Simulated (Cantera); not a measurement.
Cantera with NASA thermochemical tables; ideal gases at 1 bar, condensed phases pure. Values are per mole of reaction as written; species without (g) are pure solids or liquids, kept so even where they would boil at 1 bar.

N2O(g) + 3 Si2N2O + 2 H2(g) = 2 Si3N4 + 2 H2O2(g)

```
T (K)  ΔH° (kJ)  ΔS° (J/K)  ΔG° (kJ)  log10 K
-----  --------  ---------  --------  -------
450       992.5       59.3     965.8  -112.11
500       989.3       52.7     963.0  -100.60
550       986.0       46.4     960.5   -91.22
600       982.7       40.6     958.4   -83.43
650         ___        ___       ___      ___
700         ___        ___       ___      ___
750       973.7       27.1     953.4   -66.40
800       971.3       24.0     952.1   -62.16
850         ___        ___       ___      ___
```

Question: What belongs in the gaps?

Answer: 
- 650, ΔH° (kJ): 979.5
- 650, ΔS° (J/K): 35.4
- 650, ΔG° (kJ): 956.5
- 650, log10 K: -76.86
- 700, ΔH° (kJ): 976.4
- 700, ΔS° (J/K): 30.9
- 700, ΔG° (kJ): 954.8
- 700, log10 K: -71.25
- 850, ΔH° (kJ): 969.2
- 850, ΔS° (J/K): 21.5
- 850, ΔG° (kJ): 951.0
- 850, log10 K: -58.44
